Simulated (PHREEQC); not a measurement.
PHREEQC input (ion-association model, wateq4f.dat):

```
SOLUTION 1
  temp 25
  units mmol/kgw
  pH 7 charge
  Cl 8.4
  Zn 4.2
  Na 0.24
  S(6) 1.5
END
```

Output (species under 1e-08 mol/kgw left out):

```
Initial solution 1.

-----------------------------Solution composition------------------------------

	Elements           Molality       Moles

	Cl                8.400e-03   8.400e-03
	Na                2.400e-04   2.400e-04
	S(6)              1.500e-03   1.500e-03
	Zn                4.200e-03   4.200e-03

----------------------------Description of solution----------------------------

                                       pH  =   2.631      Charge balance
                                       pe  =   4.000
                        Activity of water  =   1.000
                 Ionic strength (mol/kgw)  =   1.530e-02
                       Mass of water (kg)  =   1.000e+00
                 Total alkalinity (eq/kg)  =  -2.760e-03
                       Temperature (°C)  =  25.00
                  Electrical balance (eq)  =   3.155e-13
 Percent error, 100*(Cat-|An|)/(Cat+|An|)  =   0.00
                               Iterations  =   7
                                  Total H  = 1.110152e+02
                                  Total O  = 5.551222e+01

----------------------------Distribution of species----------------------------

                                               Log       Log       Log    mole V
   Species          Molality    Activity  Molality  Activity     Gamma  cm³/mol

   H+              2.602e-03   2.340e-03    -2.585    -2.631    -0.046      0.00
   H2O             5.551e+01   9.997e-01     1.744    -0.000     0.000     18.07
Cl            8.400e-03
   Cl-             8.346e-03   7.353e-03    -2.079    -2.134    -0.055     (0)
   ZnCl+           5.344e-05   4.717e-05    -4.272    -4.326    -0.054     (0)
   ZnCl2           3.619e-07   3.632e-07    -6.441    -6.440     0.002     (0)
Na            2.400e-04
   Na+             2.393e-04   2.117e-04    -3.621    -3.674    -0.053     (0)
   NaSO4-          7.327e-07   6.504e-07    -6.135    -6.187    -0.052     (0)
S(6)          1.500e-03
   SO4-2           9.948e-04   6.129e-04    -3.002    -3.213    -0.210     (0)
   ZnSO4           3.412e-04   3.424e-04    -3.467    -3.465     0.002     (0)
   HSO4-           1.576e-04   1.394e-04    -3.802    -3.856    -0.053     (0)
   Zn(SO4)2-2      2.800e-06   1.706e-06    -5.553    -5.768    -0.215     (0)
   NaSO4-          7.327e-07   6.504e-07    -6.135    -6.187    -0.052     (0)
Zn            4.200e-03
   Zn+2            3.802e-03   2.383e-03    -2.420    -2.623    -0.203     (0)
   ZnSO4           3.412e-04   3.424e-04    -3.467    -3.465     0.002     (0)
   ZnCl+           5.344e-05   4.717e-05    -4.272    -4.326    -0.054     (0)
   Zn(SO4)2-2      2.800e-06   1.706e-06    -5.553    -5.768    -0.215     (0)
   ZnCl2           3.619e-07   3.632e-07    -6.441    -6.440     0.002     (0)

------------------------------Saturation indices-------------------------------

  Phase               SI** log IAP   log K(298 K,   1 atm)

  Bianchite        -4.07     -5.84   -1.76  ZnSO4:6H2O
  Goslarite        -3.88     -5.84   -1.96  ZnSO4:7H2O
  H2(g)           -13.26    -16.41   -3.15  H2
  H2O(g)           -1.51     -0.00    1.51  H2O
  Halite           -7.39     -5.81    1.58  NaCl
  Mirabilite       -9.45    -10.56   -1.11  Na2SO4:10H2O
  O2(g)           -56.66    -59.56   -2.89  O2
  Thenardite      -10.38    -10.56   -0.18  Na2SO4
  Zincite(c)       -8.50      2.64   11.14  ZnO
  Zincosite        -8.85     -5.84    3.01  ZnSO4
  Zn(OH)2-a        -9.81      2.64   12.45  Zn(OH)2
  Zn(OH)2-b        -9.11      2.64   11.75  Zn(OH)2
  Zn(OH)2-c        -9.56      2.64   12.20  Zn(OH)2
  Zn(OH)2-e        -8.86      2.64   11.50  Zn(OH)2
  Zn(OH)2-g        -9.07      2.64   11.71  Zn(OH)2
  Zn2(OH)2SO4     -10.70     -3.20    7.50  Zn2(OH)2SO4
  Zn2(OH)3Cl      -14.69      0.51   15.20  Zn2(OH)3Cl
  Zn3O(SO4)2      -28.05     -9.03   19.02  ZnO:2ZnSO4
  Zn4(OH)6SO4     -26.32      2.08   28.40  Zn4(OH)6SO4
  Zn5(OH)8Cl2     -34.84      3.66   38.50  Zn5(OH)8Cl2
  ZnCl2           -13.92     -6.89    7.03  ZnCl2
  ZnMetal         -36.38    -10.62   25.76  Zn
  ZnO(a)           -8.67      2.64   11.31  ZnO
  ZnSO4:H2O        -5.27     -5.84   -0.57  ZnSO4:H2O

**For a gas, SI = log10(fugacity). Fugacity = pressure * phi / 1 atm.
  For ideal gases, phi = 1.
```

This is a speciation only: nothing precipitates in the calculation. Rows of some solids may be left out of the saturation table. The pe isn't typed and stays at its default of 4, so the indices of metals, sulfur and redox gases mean little.
